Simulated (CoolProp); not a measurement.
A simple Rankine cycle with 1-butene: condensing at 295.15 K, boiler at 2.68 MPa, turbine inlet 410.5 K, turbine efficiency 0.8, pump efficiency 0.6, no recuperator. Each further row changes one setting.

Values from CoolProp's reference Helmholtz-energy equation of state, Lemmon 2005. It is a short technical equation, of lower accuracy than the large ones.

| case | thermal efficiency (%) | net work (kJ/kg) | heat in (kJ/kg) | turbine exit temperature (K) | volume ratio over the turbine |
|---|---|---|---|---|---|
| as stated | 15.1 | (withheld) | 501 | 331.8 | 11.2 |
| turbine inlet 430.5 K | 15.3 | 84.4 | 553 | 356.4 | (withheld) |
| condensing temperature 287.15 K | (withheld) | 84.5 | 519 | 325.2 | (withheld) |
| boiler pressure 1.88 MPa | 13.5 | (withheld) | 530 | 350.5 | (withheld) |
| turbine efficiency 0.7 | 13.0 | 65.3 | 501 | (withheld) | (withheld) |

Question: What belongs in the gaps?

Answer: 
- as stated, net work (kJ/kg): 75.6
- turbine inlet 430.5 K, volume ratio over the turbine: 10.6
- condensing temperature 287.15 K, thermal efficiency (%): 16.3
- condensing temperature 287.15 K, volume ratio over the turbine: 14.4
- boiler pressure 1.88 MPa, net work (kJ/kg): 71.7
- boiler pressure 1.88 MPa, volume ratio over the turbine: 7.12
- turbine efficiency 0.7, turbine exit temperature (K): 337.7
- turbine efficiency 0.7, volume ratio over the turbine: 11.5
